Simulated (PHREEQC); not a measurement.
PHREEQC input (ion-association model, phreeqc.dat):

```
SOLUTION 1
  temp 25
  units mol/kgw
  pH 7 charge
  C(4) 0.0097
  K 0.0097
  N(-3) 0.0019
END
```

Output (species under 1e-10 mol/kgw left out):

```
Initial solution 1.

-----------------------------Solution composition------------------------------

	Elements           Molality       Moles

	C(4)              9.700e-03   9.700e-03
	K                 9.700e-03   9.700e-03
	N(-3)             1.900e-03   1.900e-03

----------------------------Description of solution----------------------------

                                       pH  =   9.248      Charge balance
                                       pe  =   4.000
    Specific Conductance (µS/cm,  25°C)  = 1214
                        Density (g/cm³)  =   0.99771
                               Volume (L)  =   1.00330
                        Activity of water  =   1.000
                 Ionic strength (mol/kgw)  =   1.170e-02
                       Mass of water (kg)  =   1.000e+00
                 Total alkalinity (eq/kg)  =   1.160e-02
                       Total CO2 (mol/kg)  =   9.700e-03
                       Temperature (°C)  =  25.00
                  Electrical balance (eq)  =  -2.766e-12
 Percent error, 100*(Cat-|An|)/(Cat+|An|)  =  -0.00
                               Iterations  =   8
                                  Total H  = 1.110279e+02
                                  Total O  = 5.553533e+01

----------------------------Distribution of species----------------------------

                                               Log       Log       Log    mole V
   Species          Molality    Activity  Molality  Activity     Gamma  cm³/mol

   OH-             2.003e-05   1.789e-05    -4.698    -4.747    -0.049     -4.02
   H+              6.227e-10   5.655e-10    -9.206    -9.248    -0.042      0.00
   H2O             5.551e+01   9.996e-01     1.744    -0.000     0.000     18.07
C(4)          9.700e-03
   HCO3-           8.697e-03   7.818e-03    -2.061    -2.107    -0.046     24.78
   CO3-2           9.929e-04   6.483e-04    -3.003    -3.188    -0.185     -4.98
   CO2             9.918e-06   9.945e-06    -5.004    -5.002     0.001     34.43
K             9.700e-03
   K+              9.700e-03   8.667e-03    -2.013    -2.062    -0.049      9.08
N(-3)         1.900e-03
   NH4+            1.003e-03   8.926e-04    -2.999    -3.049    -0.051     18.03
   NH3             8.970e-04   8.994e-04    -3.047    -3.046     0.001     24.42

------------------------------Saturation indices-------------------------------

  Phase               SI** log IAP   log K(298 K,   1 atm)

  CO2(g)           -3.53     -5.00   -1.47  CO2
  H2(g)           -26.54    -29.65   -3.10  H2
  H2O(g)           -1.50     -0.00    1.50  H2O
  NH3(g)           -4.84     -3.05    1.80  NH3
  O2(g)           -30.20    -33.09   -2.89  O2

**For a gas, SI = log10(fugacity). Fugacity = pressure * phi / 1 atm.
  For ideal gases, phi = 1.
```

Precipitation was switched off in this run. Rows of some solids may be left out of the saturation table. The pe isn't typed and stays at its default of 4, so the indices of metals, sulfur and redox gases mean little.
